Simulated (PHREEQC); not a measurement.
PHREEQC input (ion-association model, wateq4f.dat):

```
SOLUTION 1
  temp 25
  units mmol/kgw
  pH 7 charge
  Cl 44.286
  Rb 6.2
  Cu(2) 0.043
END
```

Output (species under 1e-08 mol/kgw left out):

```
Initial solution 1.

-----------------------------Solution composition------------------------------

	Elements           Molality       Moles

	Cl                4.429e-02   4.429e-02
	Cu(2)             4.300e-05   4.300e-05
	Rb                6.200e-03   6.200e-03

----------------------------Description of solution----------------------------

                                       pH  =   1.486      Charge balance
                                       pe  =   4.000
                        Activity of water  =   0.998
                 Ionic strength (mol/kgw)  =   4.432e-02
                       Mass of water (kg)  =   1.000e+00
                 Total alkalinity (eq/kg)  =  -3.800e-02
                       Temperature (°C)  =  25.00
                  Electrical balance (eq)  =   0.000e+00
 Percent error, 100*(Cat-|An|)/(Cat+|An|)  =   0.00
                               Iterations  =  11
                                  Total H  = 1.110504e+02
                                  Total O  = 5.550622e+01

----------------------------Distribution of species----------------------------

                                               Log       Log       Log    mole V
   Species          Molality    Activity  Molality  Activity     Gamma  cm³/mol

   H+              3.800e-02   3.263e-02    -1.420    -1.486    -0.066      0.00
   H2O             5.551e+01   9.985e-01     1.744    -0.001     0.000     18.07
Cl            4.429e-02
   Cl-             4.428e-02   3.635e-02    -1.354    -1.440    -0.086     (0)
   CuCl+           2.394e-06   1.973e-06    -5.621    -5.705    -0.084     (0)
   CuCl2           3.812e-08   3.851e-08    -7.419    -7.414     0.004     (0)
Cu(2)         4.300e-05
   Cu+2            4.057e-05   2.017e-05    -4.392    -4.695    -0.304     (0)
   CuCl+           2.394e-06   1.973e-06    -5.621    -5.705    -0.084     (0)
   CuCl2           3.812e-08   3.851e-08    -7.419    -7.414     0.004     (0)
Rb            6.200e-03
   Rb+             6.200e-03   5.134e-03    -2.208    -2.290    -0.082     (0)

------------------------------Saturation indices-------------------------------

  Phase               SI** log IAP   log K(298 K,   1 atm)

  Atacamite       -13.71     -6.37    7.34  Cu2(OH)3Cl
  Cu(OH)2         -10.36     -1.72    8.64  Cu(OH)2
  H2(g)           -10.97    -14.12   -3.15  H2
  H2O(g)           -1.51     -0.00    1.51  H2O
  Melanothallite  -11.30     -7.57    3.73  CuCl2
  O2(g)           -61.24    -64.14   -2.89  O2
  Tenorite         -9.34     -1.72    7.62  CuO

**For a gas, SI = log10(fugacity). Fugacity = pressure * phi / 1 atm.
  For ideal gases, phi = 1.
```

This is a speciation only: nothing precipitates in the calculation. Species that the database lacks are ignored. Rows of some solids may be left out of the saturation table. The pe isn't typed and stays at its default of 4, so the indices of metals, sulfur and redox gases mean little.
